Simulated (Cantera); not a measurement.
Cantera with NASA thermochemical tables; ideal gases at 1 bar, condensed phases pure. Values are per mole of reaction as written; species without (g) are pure solids or liquids, kept so even where they would boil at 1 bar.

7 ZrO₂(g) + 4 NH₃(g) → 6 H₂O(g) + 7 Zr + 4 NO₂(g), with ΔH° = 873.0 kJ and ΔS° = -321.2 J/K at 300 K.

Q: How far is the shortcut ΔG° ≈ ΔH°(300 K) − T·ΔS°(300 K) from the full temperature-dependent value at 350, 450, 550, 650, 750, 850, 950, 1050, 1150 K?

A: 
```csv
T (K),shortcut (kJ),full (kJ),difference (kJ),difference in log10 K,condensed phases
350,985.4,985.2,0.2,-0.03,Zr(α)
450,1017.5,1015.8,1.8,-0.21,Zr(α)
550,1049.7,1045.3,4.4,-0.41,Zr(α)
650,1081.8,1074.1,7.7,-0.62,Zr(α)
750,1113.9,1102.3,11.6,-0.81,Zr(α)
850,1146.0,1129.9,16.1,-0.99,Zr(α)
950,1178.1,1157.0,21.2,-1.16,Zr(α)
1050,1210.3,1183.4,26.8,-1.33,Zr(α)
1150,1242.4,1208.9,33.5,-1.52,Zr(β)
```
The shortcut ignores heat capacities and the phase changes listed.
